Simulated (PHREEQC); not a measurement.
PHREEQC input (ion-association model, phreeqc.dat):

```
SOLUTION 1
  temp 20
  units mol/kgw
  pH 7 charge
  Br 0.096
  Na 0.096
  Cl 0.16
  Mn(2) 0.08
END
```

Output (species under 1e-10 mol/kgw left out):

```
Initial solution 1.

-----------------------------Solution composition------------------------------

	Elements           Molality       Moles

	Br                9.600e-02   9.600e-02
	Cl                1.600e-01   1.600e-01
	Mn(2)             8.000e-02   8.000e-02
	Na                9.600e-02   9.600e-02

----------------------------Description of solution----------------------------

                                       pH  =   6.214      Charge balance
                                       pe  =   4.000
    Specific Conductance (µS/cm,  20°C)  = 19223
                        Density (g/cm³)  =   1.01427
                               Volume (L)  =   1.00560
                        Activity of water  =   0.993
                 Ionic strength (mol/kgw)  =   3.121e-01
                       Mass of water (kg)  =   1.000e+00
                 Total alkalinity (eq/kg)  =   2.203e-16
                       Temperature (°C)  =  20.00
                  Electrical balance (eq)  =   2.976e-13
 Percent error, 100*(Cat-|An|)/(Cat+|An|)  =   0.00
                               Iterations  =   4
                                  Total H  = 1.110124e+02
                                  Total O  = 5.550622e+01

----------------------------Distribution of species----------------------------

                                               Log       Log       Log    mole V
   Species          Molality    Activity  Molality  Activity     Gamma  cm³/mol

   H+              7.813e-07   6.111e-07    -6.107    -6.214    -0.107      0.00
   OH-             1.653e-08   1.112e-08    -7.782    -7.954    -0.172     -3.52
   H2O             5.551e+01   9.929e-01     1.744    -0.003     0.000     18.05
Br            9.600e-02
   Br-             9.600e-02   6.308e-02    -1.018    -1.200    -0.182     24.75
Cl            1.600e-01
   Cl-             1.479e-01   1.013e-01    -0.830    -0.995    -0.164     18.38
   MnCl+           1.143e-02   8.142e-03    -1.942    -2.089    -0.148     -4.21
   MnCl2           3.349e-04   3.598e-04    -3.475    -3.444     0.031     92.48
   MnCl3-          1.409e-05   1.003e-05    -4.851    -4.999    -0.148     44.74
Mn(2)         8.000e-02
   Mn+2            6.822e-02   1.974e-02    -1.166    -1.705    -0.539    -17.24
   MnCl+           1.143e-02   8.142e-03    -1.942    -2.089    -0.148     -4.21
   MnCl2           3.349e-04   3.598e-04    -3.475    -3.444     0.031     92.48
   MnCl3-          1.409e-05   1.003e-05    -4.851    -4.999    -0.148     44.74
   MnOH+           7.648e-07   5.446e-07    -6.116    -6.264    -0.148     (0)
Na            9.600e-02
   Na+             9.600e-02   7.017e-02    -1.018    -1.154    -0.136     -1.06

------------------------------Saturation indices-------------------------------

  Phase               SI** log IAP   log K(293 K,   1 atm)

  H2(g)           -20.47    -23.56   -3.09  H2
  H2O(g)           -1.64     -0.00    1.63  H2O
  Halite           -3.71     -2.15    1.57  NaCl
  Hausmannite      -9.70     52.58   62.29  Mn3O4
  Manganite        -4.41     20.93   25.34  MnOOH
  O2(g)           -44.06    -46.92   -2.85  O2
  Pyrochroite      -4.48     10.72   15.20  Mn(OH)2
  Pyrolusite      -11.05     31.14   42.19  MnO2:H2O

**For a gas, SI = log10(fugacity). Fugacity = pressure * phi / 1 atm.
  For ideal gases, phi = 1.
```

No solid was allowed to form. Rows of some solids may be left out of the saturation table. The pe isn't typed and stays at its default of 4, so the indices of metals, sulfur and redox gases mean little. The printed conductance leaves out ions that have no diffusion coefficient in the database.
